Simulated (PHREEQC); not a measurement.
Predominance of Al at 25 °C: total Al 1e-06 mol/kgw, in an inert sodium salt; pH is set by adding NaOH or an inert acid, and the ionic strength runs from 0.0010 to 0.13 mol/kgw over the map. No CO2 enters from the air. The second axis is log10 of total F in mol/kgw; Al is present as Al, under 0.21 atm of O2. Solids allowed: Gibbsite. Others were left out.  Each point names the form that holds most of the Al.

Equilibrium calculation in PHREEQC: ion-association model, wateq4f.dat.

```
log total F | pH from 1 to 9 in steps of 0.67
  -2.6 | 5533333333344
 -3.02 | 5533333333144
 -3.43 | 6553333331144
 -3.85 | 6555333331144
 -4.27 | 6655555511144
 -4.68 | 2665555511144
  -5.1 | 2665555111144
 -5.52 | 2266666111144
 -5.93 | 2226666111144
 -6.35 | 2222221111144
 -6.77 | 2222221111144
 -7.18 | 2222221111144
  -7.6 | 2222221111144
```

Key: 1 = Gibbsite (solid), 2 = Al+3, 3 = AlF3 (aq), 4 = Al(OH)4-, 5 = AlF2+, 6 = AlF+2.

Phases and species missing from the database can't appear, and slow reactions may keep a real system off this map. Fluoro complexes past AlF4- and FeF3 are missing from the database.
